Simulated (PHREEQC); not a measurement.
## City or well water

Synthetic water in mg/L, 20 °C, pH 8.09, pe 8.1: Na 4.23; K 1.33; Ca 10.3; Mg 6.86; Cl 8.58; S(6) as SO4 0.251; Alkalinity as HCO3 65.4; Cd 0.306; N(5) as NO3 0.335; Pb 1.66.

Valence states are taken as typed.

All values are PHREEQC results (ion-association model, phreeqc.dat), not measurements.

Q: Give the saturation index SI = log(IAP/K) of Cd(OH)2 (Cd(OH)2), Pb(OH)2 (Pb(OH)2), before anything precipitates. Which could form?

A: Cd(OH)2 -3.14; Pb(OH)2 +0.78. Supersaturated: Pb(OH)2. (pH 8.09.)

A positive SI says that a solid can form, not how fast.
